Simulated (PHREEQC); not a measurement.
Part of a PHREEQC output (ion-association model, phreeqc.dat) (species under 1e-09 mol/kgw left out):

```
Initial solution 1.

-----------------------------Solution composition------------------------------

	Elements           Molality       Moles

	Cl                2.600e-04   2.600e-04
	K                 2.600e-04   2.600e-04
	N(5)              2.400e-01   2.400e-01
	S(6)              8.400e-03   8.400e-03
	Zn                8.400e-03   8.400e-03

----------------------------Description of solution----------------------------

                                       pH  =   0.735      Charge balance
                                       pe  =   4.000
    Specific Conductance (µS/cm,  35°C)  = 94492
                        Density (g/cm³)  =   1.02430
                               Volume (L)  =   0.99238
                        Activity of water  =   0.992
                 Ionic strength (mol/kgw)  =   2.596e-01
                       Mass of water (kg)  =   1.000e+00
                 Total alkalinity (eq/kg)  =  -2.400e-01
                       Temperature (°C)  =  35.00
                           Pressure (atm)  = 500.00
                  Electrical balance (eq)  =   5.063e-15
 Percent error, 100*(Cat-|An|)/(Cat+|An|)  =   0.00
                               Iterations  =   8
                                  Total H  = 1.112524e+02
                                  Total O  = 5.625982e+01

----------------------------Distribution of species----------------------------

                                               Log       Log       Log    mole V
   Species          Molality    Activity  Molality  Activity     Gamma  cm³/mol

   H+              2.331e-01   1.840e-01    -0.632    -0.735    -0.103      0.00
   H2O             5.551e+01   9.917e-01     1.744    -0.004     0.000     17.75
Cl            2.600e-04
   Cl-             2.575e-04   1.798e-04    -3.589    -3.745    -0.156     18.89
   ZnCl+           2.499e-06   1.752e-06    -5.602    -5.757    -0.154     -4.18
K             2.600e-04
   K+              2.593e-04   1.800e-04    -3.586    -3.745    -0.159     10.94
   KSO4-           6.530e-07   4.782e-07    -6.185    -6.320    -0.135     33.89
N(5)          2.400e-01
   NO3-            2.400e-01   1.616e-01    -0.620    -0.791    -0.172     30.06
S(6)          8.400e-03
   HSO4-           6.902e-03   5.098e-03    -2.161    -2.293    -0.132     40.20
   SO4-2           1.372e-03   3.679e-04    -2.863    -3.434    -0.572     15.77
   ZnSO4           1.199e-04   1.273e-04    -3.921    -3.895     0.026     20.32
   Zn(SO4)2-2      2.554e-06   7.602e-07    -5.593    -6.119    -0.526     -2.73
   KSO4-           6.530e-07   4.782e-07    -6.185    -6.320    -0.135     33.89
Zn            8.400e-03
   Zn+2            8.275e-03   2.273e-03    -2.082    -2.643    -0.561    -21.12
   ZnSO4           1.199e-04   1.273e-04    -3.921    -3.895     0.026     20.32
   Zn(SO4)2-2      2.554e-06   7.602e-07    -5.593    -6.119    -0.526     -2.73
   ZnCl+           2.499e-06   1.752e-06    -5.602    -5.757    -0.154     -4.18

------------------------------Saturation indices-------------------------------

  Phase               SI** log IAP   log K(308 K, 500 atm)

  H2(g)            -9.54    -12.91   -3.36  H2
  H2O(g)           -1.11     -0.00    1.10  H2O
  O2(g)           -60.68    -63.90   -3.22  O2
  Sylvite          -8.50     -7.49    1.01  KCl
  Zn(OH)2(e)      -12.56     -1.18   11.38  Zn(OH)2

**For a gas, SI = log10(fugacity). Fugacity = pressure * phi / 1 atm.
  For ideal gases, phi = 1.
```

Q: What share of the S does its main species hold, and what mean charge does dissolved S carry?

A: HSO4- holds 82 % of the S; over all its species the charge per S is -1.15.

This is a speciation only: nothing precipitates in the calculation. Species that the database lacks are ignored. Under pressure, the constants of complexes without a molar volume in the database are unreliable. Rows of some solids may be left out of the saturation table. The pe isn't typed and stays at its default of 4, so the indices of metals, sulfur and redox gases mean little. Solids whose constants lack an enthalpy keep their 25 °C log K in the table. Solids without a molar volume get a wrong pressure term in the table.
